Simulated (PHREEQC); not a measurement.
PHREEQC input (ion-association model, wateq4f.dat):

```
SOLUTION 1
  temp 20
  units mol/kgw
  pH 7 charge
  As(5) 0.01
  Na 0.02
  S(6) 0.00024
  Cl 0.42
  Fe(3) 0.14
END
```

Output (species under 1e-10 mol/kgw left out):

```
Initial solution 1.

-----------------------------Solution composition------------------------------

	Elements           Molality       Moles

	As(5)             1.000e-02   1.000e-02
	Cl                4.200e-01   4.200e-01
	Fe(3)             1.400e-01   1.400e-01
	Na                2.000e-02   2.000e-02
	S(6)              2.400e-04   2.400e-04

----------------------------Description of solution----------------------------

                                       pH  =   2.025      Charge balance
                                       pe  =   4.000
                        Activity of water  =   0.992
                 Ionic strength (mol/kgw)  =   5.404e-01
                       Mass of water (kg)  =   1.000e+00
                 Total alkalinity (eq/kg)  =  -2.705e-01
                       Temperature (°C)  =  20.00
                  Electrical balance (eq)  =  -1.852e-11
 Percent error, 100*(Cat-|An|)/(Cat+|An|)  =  -0.00
                               Iterations  =  13
                                  Total H  = 1.110775e+02
                                  Total O  = 5.557448e+01

----------------------------Distribution of species----------------------------

                                               Log       Log       Log    mole V
   Species          Molality    Activity  Molality  Activity     Gamma  cm³/mol

   H+              1.237e-02   9.442e-03    -1.908    -2.025    -0.117      0.00
   H2O             5.551e+01   9.917e-01     1.744    -0.004     0.000     18.05
As(5)         1.000e-02
   H3AsO4          5.389e-03   6.103e-03    -2.269    -2.214     0.054     (0)
   H2AsO4-         4.611e-03   3.401e-03    -2.336    -2.468    -0.132     (0)
   HAsO4-2         8.241e-08   2.437e-08    -7.084    -7.613    -0.529     (0)
Cl            4.200e-01
   Cl-             3.157e-01   2.021e-01    -0.501    -0.694    -0.194     (0)
   FeCl+2          6.436e-02   1.361e-02    -1.191    -1.866    -0.675     (0)
   FeCl2+          1.959e-02   1.444e-02    -1.708    -1.840    -0.132     (0)
   FeCl3           2.578e-04   2.920e-04    -3.589    -3.535     0.054     (0)
Fe(3)         1.400e-01
   FeCl+2          6.436e-02   1.361e-02    -1.191    -1.866    -0.675     (0)
   Fe+3            2.982e-02   2.620e-03    -1.525    -2.582    -1.056     (0)
   FeCl2+          1.959e-02   1.444e-02    -1.708    -1.840    -0.132     (0)
   Fe2(OH)2+4      7.534e-03   5.761e-05    -2.123    -4.239    -2.116     (0)
   FeOH+2          6.226e-03   1.317e-03    -2.206    -2.880    -0.675     (0)
   Fe3(OH)4+5      1.474e-03   7.268e-07    -2.832    -6.139    -3.307     (0)
   FeCl3           2.578e-04   2.920e-04    -3.589    -3.535     0.054     (0)
   FeSO4+          1.959e-04   1.328e-04    -3.708    -3.877    -0.169     (0)
   Fe(OH)2+        5.480e-05   3.777e-05    -4.261    -4.423    -0.162     (0)
   FeHSO4+2        1.142e-05   3.378e-06    -4.942    -5.471    -0.529     (0)
   Fe(SO4)2-       1.999e-08   1.474e-08    -7.699    -7.831    -0.132     (0)
   Fe(OH)3         3.615e-10   4.094e-10    -9.442    -9.388     0.054     (0)
Na            2.000e-02
   Na+             2.000e-02   1.420e-02    -1.699    -1.848    -0.149     (0)
   NaSO4-          5.172e-07   3.565e-07    -6.286    -6.448    -0.162     (0)
S(6)          2.400e-04
   FeSO4+          1.959e-04   1.328e-04    -3.708    -3.877    -0.169     (0)
   SO4-2           2.571e-05   5.174e-06    -4.590    -5.286    -0.696     (0)
   FeHSO4+2        1.142e-05   3.378e-06    -4.942    -5.471    -0.529     (0)
   HSO4-           6.438e-06   4.269e-06    -5.191    -5.370    -0.178     (0)
   NaSO4-          5.172e-07   3.565e-07    -6.286    -6.448    -0.162     (0)
   Fe(SO4)2-       1.999e-08   1.474e-08    -7.699    -7.831    -0.132     (0)

------------------------------Saturation indices-------------------------------

  Phase               SI** log IAP   log K(293 K,   1 atm)

  As2O5(cr)       -12.74     -4.42    8.32  As2O5
  Fe(OH)2.7Cl.3     5.71      2.67   -3.04  Fe(OH)2.7Cl0.3
  Fe(OH)3(a)       -1.41      3.48    4.89  Fe(OH)3
  Goethite          4.30      3.49   -0.82  FeOOH
  H2(g)           -12.05    -15.18   -3.13  H2
  H2O(g)           -1.65     -0.00    1.64  H2O
  Halite           -4.11     -2.54    1.57  NaCl
  Hematite         10.60      6.98   -3.62  Fe2O3
  Jarosite-Na      -3.21     -8.04   -4.83  NaFe3(SO4)2(OH)6
  JarositeH        -3.52     -8.22   -4.70  (H3O)Fe3(SO4)2(OH)6
  Maghemite         0.59      6.98    6.39  Fe2O3
  Mirabilite       -7.67     -9.02   -1.35  Na2SO4:10H2O
  O2(g)           -60.82    -63.67   -2.85  O2
  Scorodite         0.37    -19.88  -20.25  FeAsO4:2H2O
  Thenardite       -8.81     -8.98   -0.17  Na2SO4

**For a gas, SI = log10(fugacity). Fugacity = pressure * phi / 1 atm.
  For ideal gases, phi = 1.
```

This is a speciation only: nothing precipitates in the calculation. Examples of supersaturated solids here: Scorodite, Hematite (slow to form). Others may be too. Species that the database lacks are ignored. The database's scorodite may be far more soluble than the real mineral, and it has no iron arsenate complexes; the constant wasn't checked at its source. Rows of some solids may be left out of the saturation table. The pe isn't typed and stays at its default of 4, so the indices of metals, sulfur and redox gases mean little.
